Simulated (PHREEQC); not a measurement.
Predominance of Al at 40 °C: total Al 0.002 mol/kgw, in an inert sodium salt; pH is set by adding NaOH or an inert acid, and the ionic strength runs from 0.11 to 0.57 mol/kgw over the map. No CO2 enters from the air. The second axis is log10 of total F in mol/kgw; Al is present as Al, under 0.21 atm of O2. Solids allowed: Gibbsite. Others were left out.  Each point names the form that holds most of the Al.

Equilibrium calculation in PHREEQC: ion-association model, wateq4f.dat.

```
log total F | pH from 1 to 13 in steps of 1
  -2.6 | D D D D A A A A A A B B B
 -2.93 | D D D A A A A A A A B B B
 -3.27 | C C C A A A A A A A B B B
  -3.6 | C C C A A A A A A A B B B
 -3.93 | C C C A A A A A A A B B B
 -4.27 | C C C A A A A A A A B B B
  -4.6 | C C C A A A A A A A B B B
 -4.93 | C C C A A A A A A A B B B
 -5.27 | C C C A A A A A A A B B B
  -5.6 | C C C A A A A A A A B B B
 -5.93 | C C C A A A A A A A B B B
 -6.27 | C C C A A A A A A A B B B
  -6.6 | C C C A A A A A A A B B B
```

Key: A = Gibbsite (solid), B = Al(OH)4-, C = Al+3, D = AlF+2.

Phases and species missing from the database can't appear, and slow reactions may keep a real system off this map. Away from 25 °C the constants follow the database's enthalpies or fits; those with neither stay at their 25 °C values. Fluoro complexes past AlF4- and FeF3 are missing from the database.
